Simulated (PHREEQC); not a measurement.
PHREEQC input (ion-association model, wateq4f.dat):

```
SOLUTION 1
  temp 35
  units mmol/kgw
  pH 7 charge
  S(6) 18.051
  Ni 18
  Na 0.089
  Mn(2) 0.051
END
```

Output (species under 1e-12 mol/kgw left out):

```
Initial solution 1.

-----------------------------Solution composition------------------------------

	Elements           Molality       Moles

	Mn(2)             5.100e-05   5.100e-05
	Na                8.900e-05   8.900e-05
	Ni                1.800e-02   1.800e-02
	S(6)              1.805e-02   1.805e-02

----------------------------Description of solution----------------------------

                                       pH  =   7.682      Charge balance
                                       pe  =   4.000
                        Activity of water  =   0.999
                 Ionic strength (mol/kgw)  =   4.739e-02
                       Mass of water (kg)  =   1.000e+00
                 Total alkalinity (eq/kg)  =   8.900e-05
                       Temperature (°C)  =  35.00
                  Electrical balance (eq)  =   2.172e-15
 Percent error, 100*(Cat-|An|)/(Cat+|An|)  =   0.00
                               Iterations  =  11
                                  Total H  = 1.110125e+02
                                  Total O  = 5.557851e+01

----------------------------Distribution of species----------------------------

                                               Log       Log       Log    mole V
   Species          Molality    Activity  Molality  Activity     Gamma  cm³/mol

   OH-             1.215e-06   9.871e-07    -5.915    -6.006    -0.090     (0)
   H+              2.435e-08   2.079e-08    -7.613    -7.682    -0.069      0.00
   H2O             5.551e+01   9.995e-01     1.744    -0.000     0.000     18.12
Mn(2)         5.100e-05
   Mn+2            3.263e-05   1.577e-05    -4.486    -4.802    -0.316     (0)
   MnSO4           1.832e-05   1.852e-05    -4.737    -4.732     0.005     (0)
   MnOH+           5.191e-08   4.287e-08    -7.285    -7.368    -0.083     (0)
Na            8.900e-05
   Na+             8.649e-05   7.124e-05    -4.063    -4.147    -0.084     (0)
   NaSO4-          2.515e-06   2.085e-06    -5.599    -5.681    -0.081     (0)
Ni            1.800e-02
   Ni+2            1.175e-02   5.350e-03    -1.930    -2.272    -0.342     (0)
   NiSO4           6.159e-03   6.226e-03    -2.211    -2.206     0.005     (0)
   NiOH+           8.533e-05   7.009e-05    -4.069    -4.154    -0.085     (0)
   Ni(SO4)2-2      3.712e-06   1.690e-06    -5.430    -5.772    -0.342     (0)
   Ni(OH)2         1.223e-06   1.236e-06    -5.913    -5.908     0.005     (0)
   Ni(OH)3-        7.235e-10   5.943e-10    -9.141    -9.226    -0.085     (0)
S(6)          1.805e-02
   SO4-2           1.186e-02   5.492e-03    -1.926    -2.260    -0.334     (0)
   NiSO4           6.159e-03   6.226e-03    -2.211    -2.206     0.005     (0)
   MnSO4           1.832e-05   1.852e-05    -4.737    -4.732     0.005     (0)
   Ni(SO4)2-2      3.712e-06   1.690e-06    -5.430    -5.772    -0.342     (0)
   NaSO4-          2.515e-06   2.085e-06    -5.599    -5.681    -0.081     (0)
   HSO4-           1.695e-08   1.393e-08    -7.771    -7.856    -0.085     (0)

------------------------------Saturation indices-------------------------------

  Phase               SI** log IAP   log K(308 K,   1 atm)

  Birnessite       -9.68     33.93   43.60  MnO2
  Bunsenite         1.21     13.09   11.88  NiO
  H2(g)           -23.36    -26.56   -3.19  H2
  H2O(g)           -1.26     -0.00    1.26  H2O
  Hausmannite      -3.59     55.05   58.64  Mn3O4
  Manganite        -3.10     22.24   25.34  MnOOH
  Mirabilite       -9.89    -10.56   -0.66  Na2SO4:10H2O
  MnSO4            -9.36     -7.06    2.30  MnSO4
  Morenosite       -2.24     -4.53   -2.29  NiSO4:7H2O
  Ni(OH)2           1.57     13.09   11.52  Ni(OH)2
  Ni4(OH)6SO4       2.74     34.74   32.00  Ni4(OH)6SO4
  Nsutite          -8.64     33.93   42.56  MnO2
  O2(g)           -33.19    -36.15   -2.96  O2
  Pyrochroite      -4.64     10.56   15.20  Mn(OH)2
  Pyrolusite       -5.91     33.93   39.83  MnO2
  Retgersite       -2.52     -4.53   -2.01  NiSO4:6H2O
  Thenardite      -10.36    -10.55   -0.19  Na2SO4

**For a gas, SI = log10(fugacity). Fugacity = pressure * phi / 1 atm.
  For ideal gases, phi = 1.
```

No solid was allowed to form. In wateq4f.dat the enthalpy of Ni(OH)2 has the wrong sign, so its saturation index can't be trusted away from 25 °C. Rows of some solids may be left out of the saturation table. The pe isn't typed and stays at its default of 4, so the indices of metals, sulfur and redox gases mean little. Solids whose constants lack an enthalpy keep their 25 °C log K in the table.
